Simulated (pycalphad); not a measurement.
## Effect of Si content in Zr-Si

All values are pycalphad results on the COST 507 light-alloy database (1999) (1 atm), not direct measurements. The database dates from 1999; later assessments differ in places, in temperatures and in the compounds included. Phase fractions are per mole of atoms.

Q: One of these alloys has its liquidus at 2205 °C, its solidus at 1927 °C, and holds SIZR2 0.78, SI2ZR3 0.22 at 807 °C. Which?
(A) Zr-14.11Si (wt.%)
(B) Zr-25.16Si (wt.%)
(C) Zr-2.85Si (wt.%)
(D) Zr-9.807Si (wt.%)

A: A, Zr-14.11Si (wt.%). The others: Zr-2.85Si (wt.%), liquidus 1554, solidus 1541; Zr-9.807Si (wt.%), liquidus 2096, solidus 1654; Zr-25.16Si (wt.%), liquidus 2219, solidus 1627

Database names, with the compositions (at.%) that they take in these runs: SIZR2: Zr 67 Si 33; SI2ZR3: Zr 60 Si 40.
